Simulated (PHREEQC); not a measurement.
PHREEQC input (ion-association model, wateq4f.dat):

```
SOLUTION 1
  temp 65
  units mmol/kgw
  pH 7 charge
  Br 3.1
  Cl 5.6
  Ni 2.8
END
```

Output (species under 1e-08 mol/kgw left out):

```
Initial solution 1.

-----------------------------Solution composition------------------------------

	Elements           Molality       Moles

	Br                3.100e-03   3.100e-03
	Cl                5.600e-03   5.600e-03
	Ni                2.800e-03   2.800e-03

----------------------------Description of solution----------------------------

                                       pH  =   2.553      Charge balance
                                       pe  =   4.000
                        Activity of water  =   1.000
                 Ionic strength (mol/kgw)  =   1.142e-02
                       Mass of water (kg)  =   1.000e+00
                 Total alkalinity (eq/kg)  =  -3.100e-03
                       Temperature (°C)  =  65.00
                  Electrical balance (eq)  =   2.295e-18
 Percent error, 100*(Cat-|An|)/(Cat+|An|)  =   0.00
                               Iterations  =   8
                                  Total H  = 1.110155e+02
                                  Total O  = 5.550622e+01

----------------------------Distribution of species----------------------------

                                               Log       Log       Log    mole V
   Species          Molality    Activity  Molality  Activity     Gamma  cm³/mol

   H+              3.100e-03   2.798e-03    -2.509    -2.553    -0.045      0.00
   H2O             5.551e+01   9.998e-01     1.744    -0.000     0.000     18.37
Br            3.100e-03
   Br-             3.083e-03   2.739e-03    -2.511    -2.562    -0.051     (0)
   NiBr+           1.676e-05   1.489e-05    -4.776    -4.827    -0.051     (0)
Cl            5.600e-03
   Cl-             5.575e-03   4.944e-03    -2.254    -2.306    -0.052     (0)
   NiCl+           2.402e-05   2.134e-05    -4.619    -4.671    -0.051     (0)
   NiCl2           3.820e-07   3.830e-07    -6.418    -6.417     0.001     (0)
Ni            2.800e-03
   Ni+2            2.759e-03   1.719e-03    -2.559    -2.765    -0.206     (0)
   NiCl+           2.402e-05   2.134e-05    -4.619    -4.671    -0.051     (0)
   NiBr+           1.676e-05   1.489e-05    -4.776    -4.827    -0.051     (0)
   NiCl2           3.820e-07   3.830e-07    -6.418    -6.417     0.001     (0)

------------------------------Saturation indices-------------------------------

  Phase               SI** log IAP   log K(338 K,   1 atm)

  Bunsenite        -8.03      2.34   10.38  NiO
  H2(g)           -13.11    -16.41   -3.30  H2
  H2O(g)           -0.60     -0.00    0.60  H2O
  Ni(OH)2         -11.10      2.34   13.44  Ni(OH)2
  O2(g)           -45.10    -48.18   -3.08  O2

**For a gas, SI = log10(fugacity). Fugacity = pressure * phi / 1 atm.
  For ideal gases, phi = 1.
```

No solid was allowed to form. At this temperature some constants are extrapolated from 25 °C, and those without enthalpy data are left unchanged. Rows of some solids may be left out of the saturation table. The pe isn't typed and stays at its default of 4, so the indices of metals, sulfur and redox gases mean little. Solids whose constants lack an enthalpy keep their 25 °C log K in the table.
